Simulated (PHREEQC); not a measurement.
PHREEQC input (ion-association model, phreeqc.dat):

```
SOLUTION 1
  temp 25
  units mol/kgw
  pH 7 charge
  K 0.0112
  C(4) 0.00026
END
```

Output (species under 1e-08 mol/kgw left out):

```
Initial solution 1.

-----------------------------Solution composition------------------------------

	Elements           Molality       Moles

	C(4)              2.600e-04   2.600e-04
	K                 1.120e-02   1.120e-02

----------------------------Description of solution----------------------------

                                       pH  =  11.975      Charge balance
                                       pe  =   4.000
    Specific Conductance (µS/cm,  25°C)  = 2757
                        Density (g/cm³)  =   0.99762
                               Volume (L)  =   1.00302
                        Activity of water  =   1.000
                 Ionic strength (mol/kgw)  =   1.146e-02
                       Mass of water (kg)  =   1.000e+00
                 Total alkalinity (eq/kg)  =   1.120e-02
                       Total CO2 (mol/kg)  =   2.600e-04
                       Temperature (°C)  =  25.00
                  Electrical balance (eq)  =  -1.793e-11
 Percent error, 100*(Cat-|An|)/(Cat+|An|)  =  -0.00
                               Iterations  =  10
                                  Total H  = 1.110231e+02
                                  Total O  = 5.551768e+01

----------------------------Distribution of species----------------------------

                                               Log       Log       Log    mole V
   Species          Molality    Activity  Molality  Activity     Gamma  cm³/mol

   OH-             1.068e-02   9.553e-03    -1.971    -2.020    -0.049     -4.02
   H2O             5.551e+01   9.996e-01     1.744    -0.000     0.000     18.07
C(4)          2.600e-04
   CO3-2           2.558e-04   1.676e-04    -3.592    -3.776    -0.184     -4.98
   HCO3-           4.208e-06   3.786e-06    -5.376    -5.422    -0.046     24.78
K             1.120e-02
   K+              1.120e-02   1.002e-02    -1.951    -1.999    -0.048      9.07

------------------------------Saturation indices-------------------------------

  Phase               SI** log IAP   log K(298 K,   1 atm)

  CO2(g)           -9.58    -11.04   -1.47  CO2
  H2(g)           -32.00    -35.10   -3.10  H2
  H2O(g)           -1.50     -0.00    1.50  H2O
  O2(g)           -19.29    -22.18   -2.89  O2

**For a gas, SI = log10(fugacity). Fugacity = pressure * phi / 1 atm.
  For ideal gases, phi = 1.
```

No solid was allowed to form. Rows of some solids may be left out of the saturation table. The pe isn't typed and stays at its default of 4, so the indices of metals, sulfur and redox gases mean little.
